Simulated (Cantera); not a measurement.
**Ignition delay**

Mixture: 9.51 % C₂H₄, 19.0 % O₂, 71.5 % N₂, at 3750 Torr, adiabatic and at constant volume. Ignition delay is the time to a rise of 400 K.

Computed with Cantera and GRI-Mech 3.0 (53 species, 325 reactions). GRI-Mech 3.0 was tuned for natural gas; its chemistry of ethylene as a main component is partial and can be far from experiment.

```json
[
 {"T0 (K)": "1175", "delay (ms)": "1.55"},
 {"T0 (K)": "1225", "delay (ms)": "0.419"},
 {"T0 (K)": "1275", "delay (ms)": "0.132"},
 {"T0 (K)": "1325", "delay (ms)": "0.0478"},
 {"T0 (K)": "1375", "delay (ms)": "0.0220"},
 {"T0 (K)": "1425", "delay (ms)": "0.0128"},
 {"T0 (K)": "1475", "delay (ms)": "0.00863"},
 {"T0 (K)": "1525", "delay (ms)": "0.00633"},
 {"T0 (K)": "1575", "delay (ms)": "0.00490"}
]
```

```
Property                                                Result
--------------------------------------------------  ----------
apparent activation energy between 1475 and 1575 K  110 kJ/mol
```
